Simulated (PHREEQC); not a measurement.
PHREEQC input (ion-association model, phreeqc.dat):

```
SOLUTION 1
  temp 80
  units mol/kgw
  pH 7 charge
  Cl 0.132
  Ca 0.011
  S(6) 0.00014
  Mn(2) 0.00014
END
```

Output (species under 1e-10 mol/kgw left out):

```
Initial solution 1.

-----------------------------Solution composition------------------------------

	Elements           Molality       Moles

	Ca                1.100e-02   1.100e-02
	Cl                1.320e-01   1.320e-01
	Mn(2)             1.400e-04   1.400e-04
	S(6)              1.400e-04   1.400e-04

----------------------------Description of solution----------------------------

                                       pH  =   1.060      Charge balance
                                       pe  =   4.000
    Specific Conductance (µS/cm,  80°C)  = 98749
                        Density (g/cm³)  =   0.97483
                               Volume (L)  =   1.03120
                        Activity of water  =   0.996
                 Ionic strength (mol/kgw)  =   1.432e-01
                       Mass of water (kg)  =   1.000e+00
                 Total alkalinity (eq/kg)  =  -1.100e-01
                       Temperature (°C)  =  80.00
                  Electrical balance (eq)  =  -1.363e-16
 Percent error, 100*(Cat-|An|)/(Cat+|An|)  =  -0.00
                               Iterations  =   9
                                  Total H  = 1.111224e+02
                                  Total O  = 5.550678e+01

----------------------------Distribution of species----------------------------

                                               Log       Log       Log    mole V
   Species          Molality    Activity  Molality  Activity     Gamma  cm³/mol

   H+              1.099e-01   8.718e-02    -0.959    -1.060    -0.100      0.00
   H2O             5.551e+01   9.957e-01     1.744    -0.002     0.000     18.54
Ca            1.100e-02
   Ca+2            1.099e-02   3.447e-03    -1.959    -2.463    -0.504    -17.58
   CaHSO4+         5.126e-06   3.780e-06    -5.290    -5.423    -0.132     (0)
   CaSO4           2.206e-06   2.280e-06    -5.656    -5.642     0.014      8.66
Cl            1.320e-01
   Cl-             1.320e-01   9.448e-02    -0.879    -1.025    -0.145     17.89
   MnCl+           2.015e-05   1.488e-05    -4.696    -4.827    -0.132      1.10
   MnCl2           5.937e-07   6.136e-07    -6.226    -6.212     0.014     48.14
   MnCl3-          2.163e-08   1.597e-08    -7.665    -7.797    -0.132     41.17
Mn(2)         1.400e-04
   Mn+2            1.192e-04   3.865e-05    -3.924    -4.413    -0.489    -18.53
   MnCl+           2.015e-05   1.488e-05    -4.696    -4.827    -0.132      1.10
   MnCl2           5.937e-07   6.136e-07    -6.226    -6.212     0.014     48.14
   MnSO4           4.234e-08   4.376e-08    -7.373    -7.359     0.014      8.93
   MnCl3-          2.163e-08   1.597e-08    -7.665    -7.797    -0.132     41.17
S(6)          1.400e-04
   HSO4-           1.237e-04   9.120e-05    -3.908    -4.040    -0.132     41.80
   SO4-2           8.957e-06   2.626e-06    -5.048    -5.581    -0.533     17.19
   CaHSO4+         5.126e-06   3.780e-06    -5.290    -5.423    -0.132     (0)
   CaSO4           2.206e-06   2.280e-06    -5.656    -5.642     0.014      8.66
   MnSO4           4.234e-08   4.376e-08    -7.373    -7.359     0.014      8.93

------------------------------Saturation indices-------------------------------

  Phase               SI** log IAP   log K(353 K,   1 atm)

  Gypsum           -3.31     -8.05   -4.74  CaSO4:2H2O
  H2(g)           -10.34    -13.47   -3.13  H2
  H2O(g)           -0.34     -0.00    0.33  H2O
  Hausmannite     -46.31      3.23   49.54  Mn3O4
  Manganite       -22.58      2.76   25.34  MnOOH
  O2(g)           -47.35    -50.46   -3.11  O2
  Pyrochroite     -17.50     -2.30   15.20  Mn(OH)2
  Pyrolusite      -26.13      7.82   33.95  MnO2:H2O

**For a gas, SI = log10(fugacity). Fugacity = pressure * phi / 1 atm.
  For ideal gases, phi = 1.
```

No solid was allowed to form. Away from 25 °C the constants follow the database's enthalpies or fits; those with neither stay at their 25 °C values. Rows of some solids may be left out of the saturation table. The pe isn't typed and stays at its default of 4, so the indices of metals, sulfur and redox gases mean little. Solids whose constants lack an enthalpy keep their 25 °C log K in the table.
